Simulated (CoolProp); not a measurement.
The fluid at 298.15 K and 0.36 MPa is throttled through a valve to 0.0486 MPa with no heat exchange. The same conditions are run with several fluids, on thermodynamics alone (safety and materials aside).

The numbers come from the reference Helmholtz-energy equation of state of each fluid (carbonyl sulfide: Lemmon 2006; CHF3 (R23): Penoncello 2003; nitrous oxide: Lemmon 2006; sulfur hexafluoride: Guder 2009; methane: Setzmann 1991) in CoolProp.

**Question.** Rank carbonyl sulfide, CHF3 (R23), nitrous oxide, sulfur hexafluoride, methane by temperature change (K), highest first.

**Answer.** methane (-1.4), sulfur hexafluoride (-3.0), nitrous oxide (-3.4), CHF3 (R23) (-4.1), carbonyl sulfide (-6.5)

```
fluid                final density (kg/m³)
-------------------  ---------------------
carbonyl sulfide                      1.21
CHF3 (R23)                            1.40
nitrous oxide                        0.875
sulfur hexafluoride                   2.91
methane                              0.316
```
